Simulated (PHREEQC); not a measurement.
KOH is added in steps, without added water, to 1 kg of water holding 0.021 mol/kgw HF, 0.23 mol/kgw (CH3)4NF and 0.0052 mol/kgw H3PO4, at 94 °C. Oxygen alone is held at its pressure in air (log pO2 = -0.68). The system is closed to CO2. No solid was allowed to form.

Base run: PHREEQC, ion-association model, phreeqc.dat. Each further column changes one thing. The table gives pH.

| KOH added (mol) | base | Debye-Hückel limiting law | database wateq4f.dat | Davies equation for every ion | all activity coefficients set to 1 |
|---|---|---|---|---|---|
| 0 | 4.75 | 4.67 | 4.76 | 4.79 | 4.96 |
| 0.005375 | 4.87 | 4.79 | 4.88 | 4.91 | 5.08 |
| 0.009406 | 4.98 | 4.89 | 4.99 | 5.02 | 5.19 |
| 0.01478 | 5.16 | 5.07 | 5.18 | 5.21 | 5.38 |
| 0.01881 | 5.35 | 5.26 | 5.37 | 5.40 | 5.58 |
| 0.02419 | 5.81 | 5.66 | 5.83 | 5.86 | 6.07 |
| 0.02822 | 6.55 | 6.25 | 6.56 | 6.59 | 6.96 |
| 0.03359 | 9.46 | 9.28 | 9.49 | 9.50 | 9.68 |
| 0.03762 | 9.91 | 9.74 | 9.94 | 9.95 | 10.13 |
| 0.043 | 10.18 | 10.02 | 10.21 | 10.23 | 10.40 |

(CH3)4N+ isn't in the database: it is added as a free cation with an ion size of 4 Å. Constants without temperature data keep their 25 °C values here. H3PO4, which wateq4f.dat lacks, is added to it with the constant of phreeqc.dat. phreeqc.dat and wateq4f.dat share most of their constants, so their agreement is no independent check.
